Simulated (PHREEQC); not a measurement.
PHREEQC input (Pitzer model, pitzer.dat):

```
SOLUTION 1
  temp 25
  units mol/kgw
  pH 7 charge
  K 1.8
  S(6) 0.032
  Na 0.064
END
```

Output:

```
Initial solution 1.

-----------------------------Solution composition------------------------------

	Elements           Molality       Moles

	K                 1.800e+00   1.800e+00
	Na                6.400e-02   6.400e-02
	S(6)              3.200e-02   3.200e-02

----------------------------Description of solution----------------------------

                                       pH  =  14.293      Charge balance
                                       pe  =   4.000
    Specific Conductance (µS/cm,  25°C)  = 266661
                        Density (g/cm³)  =   1.08304
                               Volume (L)  =   1.02077
                        Activity of water  =   0.931
                 Ionic strength (mol/kgw)  =   1.896e+00
                       Mass of water (kg)  =   1.000e+00
                 Total alkalinity (eq/kg)  =   1.800e+00
                       Temperature (°C)  =  25.00
                  Electrical balance (eq)  =   1.477e-11
 Percent error, 100*(Cat-|An|)/(Cat+|An|)  =   0.00
                               Iterations  =  16
                         Gamma iterations  =   4
                      Osmotic coefficient  =   1.07234
                         Density of water  =   0.99704
                                  Total H  = 1.128124e+02
                                  Total O  = 5.743422e+01

----------------------------Distribution of species----------------------------

                                                    MacInnes  MacInnes
                                MacInnes       Log       Log       Log    mole V
   Species          Molality    Activity  Molality  Activity     Gamma  cm³/mol

   OH-             1.800e+00   1.851e+00     0.255     0.267     0.012     -0.77
   H+              1.519e-14   5.090e-15   -13.818   -14.293    -0.475      0.00
   H2O             5.551e+01   9.311e-01     1.744    -0.031     0.000     18.07
K             1.800e+00
   K+              1.800e+00   1.193e+00     0.255     0.077    -0.179     10.29
Na            6.400e-02
   Na+             6.400e-02   3.333e-02    -1.194    -1.477    -0.283      0.10
S(6)          3.200e-02
   SO4-2           3.200e-02   1.437e-03    -1.495    -2.843    -1.348     21.11
   HSO4-           1.222e-15   6.968e-16   -14.913   -15.157    -0.244     41.38

------------------------------Saturation indices-------------------------------

  Phase               SI** log IAP   log K(298 K,   1 atm)

  Arcanite         -0.81     -2.69   -1.88  K2SO4
  Glaserite        -3.13     -6.93   -3.80  NaK3(SO4)2
  H2O(g)           -1.53     -0.03    1.50  H2O
  Mirabilite       -4.87     -6.11   -1.24  Na2SO4:10H2O
  Misenite        -94.24   -105.04  -10.81  K8H6(SO4)7
  Thenardite       -5.50     -5.80   -0.30  Na2SO4

**For a gas, SI = log10(fugacity). Fugacity = pressure * phi / 1 atm.
  For ideal gases, phi = 1.
```

No solid was allowed to form. In brines, pH and single-ion activities rest on the MacInnes convention. Rows of some solids may be left out of the saturation table. The pe isn't typed and stays at its default of 4, so the indices of metals, sulfur and redox gases mean little.
